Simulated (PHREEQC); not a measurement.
Part of a PHREEQC output (Pitzer model, pitzer.dat) (species under 1e-09 mol/kgw left out):

```
Initial solution 1.

-----------------------------Solution composition------------------------------

	Elements           Molality       Moles

	C(4)              4.780e-01   4.780e-01
	K                 4.600e-01   4.600e-01
	Na                1.800e-02   1.800e-02

----------------------------Description of solution----------------------------

                                       pH  =   7.936      Charge balance
                                       pe  =   4.000
    Specific Conductance (µS/cm,  25°C)  = 39993
                        Density (g/cm³)  =   1.02718
                               Volume (L)  =   1.01972
                        Activity of water  =   0.985
                 Ionic strength (mol/kgw)  =   4.852e-01
                       Mass of water (kg)  =   1.000e+00
                 Total alkalinity (eq/kg)  =   4.780e-01
                       Total CO2 (mol/kg)  =   4.780e-01
                       Temperature (°C)  =  25.00
                  Electrical balance (eq)  =   6.726e-13
 Percent error, 100*(Cat-|An|)/(Cat+|An|)  =   0.00
                               Iterations  =  11
                         Gamma iterations  =   3
                      Osmotic coefficient  =   0.89090
                         Density of water  =   0.99704
                                  Total H  = 1.114761e+02
                                  Total O  = 5.693304e+01

----------------------------Distribution of species----------------------------

                                                    MacInnes  MacInnes
                                MacInnes       Log       Log       Log    mole V
   Species          Molality    Activity  Molality  Activity     Gamma  cm³/mol

   OH-             1.208e-06   8.611e-07    -5.918    -6.065    -0.147     -2.95
   H+              1.998e-08   1.157e-08    -7.699    -7.936    -0.237      0.00
   H2O             5.551e+01   9.848e-01     1.744    -0.007     0.000     18.07
C(4)          4.780e-01
   HCO3-           4.637e-01   2.923e-01    -0.334    -0.534    -0.200     26.18
   CO2             7.175e-03   7.542e-03    -2.144    -2.123     0.022     34.43
   CO3-2           7.174e-03   1.156e-03    -2.144    -2.937    -0.793     -0.97
K             4.600e-01
   K+              4.600e-01   3.029e-01    -0.337    -0.519    -0.182      9.55
Na            1.800e-02
   Na+             1.800e-02   1.266e-02    -1.745    -1.898    -0.153     -0.64

------------------------------Saturation indices-------------------------------

  Phase               SI** log IAP   log K(298 K,   1 atm)

  CO2(g)           -0.65     -2.12   -1.47  CO2
  H2O(g)           -1.51     -0.01    1.50  H2O
  Kalicinite       -1.45    -11.39   -9.94  KHCO3
  Nahcolite        -2.03    -12.77  -10.74  NaHCO3
  Natron           -5.97     -6.80   -0.82  Na2CO3:10H2O
  Trona            -8.13    -19.52  -11.38  Na3H(CO3)2:2H2O

**For a gas, SI = log10(fugacity). Fugacity = pressure * phi / 1 atm.
  For ideal gases, phi = 1.
```

Task: What share of the C does its main species hold, and what mean charge does dissolved C carry?

Result: HCO3- holds 97 % of the C; over all its species the charge per C is -1.00.

No solid was allowed to form. Rows of some solids may be left out of the saturation table. The pe isn't typed and stays at its default of 4, so the indices of metals, sulfur and redox gases mean little.
